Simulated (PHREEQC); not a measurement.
Make-up at 30 °C: 0.039 mol TMAH and 0.0089 mol NaH2PO4 per kg of water. Closed to the air; pH follows from the charge balance.

Model: ion-association model, phreeqc.dat, run in PHREEQC.

Each row changes one thing in this solution. This is a speciation only: nothing precipitates in the calculation.

| case | pH | ionic strength (mol/kgw) |
|---|---|---|
| as made | 12.11 | 0.0689 |
| NaH2PO4 from 0.0089 to 0.0445 mol/kgw | 7.69 | 0.120 |
| TMAH from 0.039 to 0.0585 mol/kgw | 12.35 | 0.0907 |
| TMAH left out | 4.74 | 0.00896 |
| TMAH replaced by (CH3)4NCl at the same molality | 4.68 | 0.0480 |
| NaH2PO4 from 0.0089 to 0.00801 mol/kgw | 12.14 | 0.0660 |
| NaH2PO4 left out | 12.34 | 0.0390 |
| temperature from 30 to 20 °C | 12.43 | 0.0707 |

Species that the database lacks are ignored. (CH3)4N+ isn't in the database: it is added as a free cation with an ion size of 4 Å.
